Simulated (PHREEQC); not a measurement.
Part of a PHREEQC output (ion-association model, wateq4f.dat) (species under 1e-09 mol/kgw left out):

```
Initial solution 1.

-----------------------------Solution composition------------------------------

	Elements           Molality       Moles

	Cl                2.300e-03   2.300e-03
	F                 1.700e-01   1.700e-01
	K                 1.062e-03   1.062e-03
	Na                2.300e-03   2.300e-03
	P                 5.310e-04   5.310e-04

----------------------------Description of solution----------------------------

                                       pH  =   2.175      Charge balance
                                       pe  =   4.000
                        Activity of water  =   0.997
                 Ionic strength (mol/kgw)  =   1.077e-02
                       Mass of water (kg)  =   1.000e+00
                 Total alkalinity (eq/kg)  =  -1.695e-01
                       Temperature (°C)  =  85.00
                  Electrical balance (eq)  =  -4.543e-11
 Percent error, 100*(Cat-|An|)/(Cat+|An|)  =  -0.00
                               Iterations  =   9
                                  Total H  = 1.111830e+02
                                  Total O  = 5.550834e+01

----------------------------Distribution of species----------------------------

                                               Log       Log       Log    mole V
   Species          Molality    Activity  Molality  Activity     Gamma  cm³/mol

   H+              7.417e-03   6.679e-03    -2.130    -2.175    -0.046      0.00
   H2O             5.551e+01   9.970e-01     1.744    -0.001     0.000     18.60
Cl            2.300e-03
   Cl-             2.300e-03   2.035e-03    -2.638    -2.692    -0.053     (0)
F             1.700e-01
   HF              1.480e-01   1.484e-01    -0.830    -0.829     0.001     (0)
   H2F2            5.275e-03   5.288e-03    -2.278    -2.277     0.001     (0)
   F-              5.086e-03   4.498e-03    -2.294    -2.347    -0.053     (0)
   HF2-            3.183e-03   2.814e-03    -2.497    -2.551    -0.053     (0)
   NaF             5.258e-06   5.271e-06    -5.279    -5.278     0.001     (0)
K             1.062e-03
   K+              1.062e-03   9.394e-04    -2.974    -3.027    -0.053     (0)
Na            2.300e-03
   Na+             2.295e-03   2.037e-03    -2.639    -2.691    -0.052     (0)
   NaF             5.258e-06   5.271e-06    -5.279    -5.278     0.001     (0)
P             5.310e-04
   H3PO4           3.255e-04   3.263e-04    -3.487    -3.486     0.001     (0)
   H2PO4-          2.055e-04   1.830e-04    -3.687    -3.738    -0.050     (0)
   HPO4-2          3.600e-09   2.250e-09    -8.444    -8.648    -0.204     (0)

------------------------------Saturation indices-------------------------------

  Phase               SI** log IAP   log K(358 K,   1 atm)

  H2(g)           -12.35    -15.72   -3.37  H2
  H2O(g)           -0.22     -0.00    0.22  H2O
  Halite           -7.08     -5.38    1.69  NaCl
  O2(g)           -41.72    -44.83   -3.11  O2

**For a gas, SI = log10(fugacity). Fugacity = pressure * phi / 1 atm.
  For ideal gases, phi = 1.
```

Task: What share of the F does its main species hold, and what mean charge does dissolved F carry?

Result: HF holds 87 % of the F; over all its species the charge per F is -0.05.

Precipitation was switched off in this run. wateq4f.dat counts part of the HF as a dimer, H2F2, which phreeqc.dat doesn't know; its constant is uncertain. H3PO4, which wateq4f.dat lacks, is added to it with the constant of phreeqc.dat. Away from 25 °C the constants follow the database's enthalpies or fits; those with neither stay at their 25 °C values. Rows of some solids may be left out of the saturation table. The pe isn't typed and stays at its default of 4, so the indices of metals, sulfur and redox gases mean little. Solids whose constants lack an enthalpy keep their 25 °C log K in the table.
